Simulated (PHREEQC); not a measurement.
Synthetic water in mmol/kgw, 25 °C, pH 7.29: Na 129; K 42.3; Ca 18.7; Mg 20.9; Cl 199; S(6) 23.3; Alkalinity (meq/kgw) 0.0172; Sr 0.0513.

Valence states are taken as typed.

Model: Pitzer model, pitzer.dat, run in PHREEQC.

| quantity | before | after |
|---|---|---|
| CO2 (mol/kgw) | 1.30e-6 | 1.20e-6 |
| MgOH+ (mol/kgw) | 1.92e-7 | 2.92e-7 |
| CO3-2 (mol/kgw) | 6.69e-8 | 7.27e-8 |
| MgCO3 (mol/kgw) | 4.98e-8 | 5.66e-8 |
| HSO4- (mol/kgw) | 2.44e-8 | 2.79e-8 |
| SI of Gypsum (CaSO4:2H2O) | -0.21 | -0.22 |
| SI of Celestite (SrSO4) | -0.70 | -0.69 |

Problem. What was changed between the two runs?
A) temperature from 25 to 30 °C at the same typed pH
B) pH from 7.29 to 6.79 at the same alkalinity
C) S(6) from 23.3 to 11.7 mmol/kgw

Solution. A, temperature from 25 to 30 °C at the same typed pH

Precipitation was switched off in this run.
